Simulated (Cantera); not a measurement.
## Equilibrium for fluorocarbon and chlorocarbon gases: CCl₄ + CH₄

Feed: 1 mol CCl₄, 0.042 mol CH₄, held at 10.0 Torr.

Equilibrium computed with Cantera from the NASA thermochemical tables; the gas is ideal and each condensed phase is pure. Candidate condensed phases: C, C₆H₆, C₇H₈, C₈H₁₈; 91 gas species. Gases not in the tables: chlorinated aromatics. Equilibrium is a limit: real reactors are often held back by kinetics, nucleation or transport.

```csv
T (°C),x Cl₂,x Cl,x HCl,x CCl₄,x C₂Cl₂,x CCl₃,x C₂Cl₄,n C(graphite)
502,0.917,4.26e-5,0.0808,0.00180,<1e-12,2.87e-9,9.15e-8,1.04
552,0.918,0.000136,0.0807,0.000768,7.04e-12,6.19e-9,8.58e-8,1.04
602,0.919,0.000382,0.0806,0.000361,4.17e-11,1.22e-8,8.11e-8,1.04
652,0.918,0.000960,0.0806,0.000184,2.03e-10,2.25e-8,7.74e-8,1.04
702,0.917,0.00220,0.0805,0.000101,8.43e-10,3.88e-8,7.42e-8,1.04
752,0.915,0.00463,0.0804,5.88e-5,3.04e-9,6.35e-8,7.14e-8,1.04
802,0.911,0.00912,0.0802,3.58e-5,9.69e-9,9.88e-8,6.88e-8,1.04
852,0.903,0.0169,0.0799,2.27e-5,2.78e-8,1.47e-7,6.61e-8,1.04
902,0.891,0.0296,0.0794,1.48e-5,7.24e-8,2.10e-7,6.31e-8,1.04
952,0.872,0.0494,0.0786,9.81e-6,1.73e-7,2.87e-7,5.94e-8,1.04
1002,0.844,0.0786,0.0774,6.56e-6,3.80e-7,3.76e-7,5.49e-8,1.04
1052,0.804,0.120,0.0758,4.37e-6,7.75e-7,4.70e-7,4.93e-8,1.04
1102,0.751,0.175,0.0735,2.87e-6,1.46e-6,5.58e-7,4.26e-8,1.04
```
x: gas mole fraction; n: condensed amount in mol.

From 502 °C to 1102 °C the condensed part is C(graphite). The main C-bearing gas is CCl₄ at 502 °C and C₂Cl₂ at 1102 °C.
